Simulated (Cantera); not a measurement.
Feed: 1 mol C₂H₄, 1.5 mol O₂, a varied amount of N₂, held at 648.15 K and 0.100 bar.

These are equilibrium values from Cantera (NASA tables, ideal gas, pure condensed phases), not measurements of a reactor. Candidate condensed phases: C, C₆H₆, C₇H₈, C₈H₁₈, H₂O; 136 gas species. Rates play no part.

x: gas mole fraction; n: condensed amount in mol.

```csv
n(N₂) (mol),x N₂,x H₂O,x CO₂,x H₂,x CH₄,x CO,n C(graphite)
0.32,0.104,0.359,0.304,0.157,0.0671,0.00835,0.833
0.47,0.146,0.341,0.290,0.152,0.0631,0.00816,0.833
0.67,0.195,0.318,0.273,0.147,0.0585,0.00792,0.832
0.97,0.259,0.290,0.252,0.139,0.0526,0.00760,0.831
1.4,0.334,0.256,0.227,0.130,0.0458,0.00721,0.830
2,0.416,0.220,0.199,0.119,0.0385,0.00676,0.828
2.9,0.507,0.181,0.168,0.106,0.0308,[?],0.825
4.2,0.596,0.144,0.138,0.0930,0.0235,[?],0.820
6,0.676,0.111,0.111,0.0799,0.0174,[?],0.814
8.7,0.749,0.0813,0.0863,0.0667,0.0121,[?],0.806
```

Problem. Some entries are withheld; supply them.

Solution. 
- 2.9, x CO: 0.00622
- 4.2, x CO: 0.00563
- 6, x CO: 0.00505
- 8.7, x CO: 0.00445
